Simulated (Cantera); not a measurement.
Ignition delay

Mixture: C₂H₄ : O₂ : N₂ = 1 : 2 : 7.52 (molar parts), equivalence ratio 1.5, at 0.464 atm, adiabatic and at constant volume. Ignition delay is the time to a rise of 400 K.

Model: GRI-Mech 3.0 (53 species, 325 reactions), integrated in Cantera. GRI-Mech 3.0 was tuned for natural gas; its chemistry of ethylene as a main component is partial and can be far from experiment. Where the delays flatten at high temperature, the 400 K rule measures the pace of heat release, not the induction time.

```json
[
 {"T0 (K)": "1200", "delay (ms)": "0.508"},
 {"T0 (K)": "1250", "delay (ms)": "0.261"},
 {"T0 (K)": "1300", "delay (ms)": "0.166"},
 {"T0 (K)": "1350", "delay (ms)": "0.117"},
 {"T0 (K)": "1400", "delay (ms)": "0.0873"},
 {"T0 (K)": "1450", "delay (ms)": "0.0680"},
 {"T0 (K)": "1500", "delay (ms)": "0.0547"}
]
```

The apparent activation energy between 1400 and 1500 K is 82 kJ/mol.
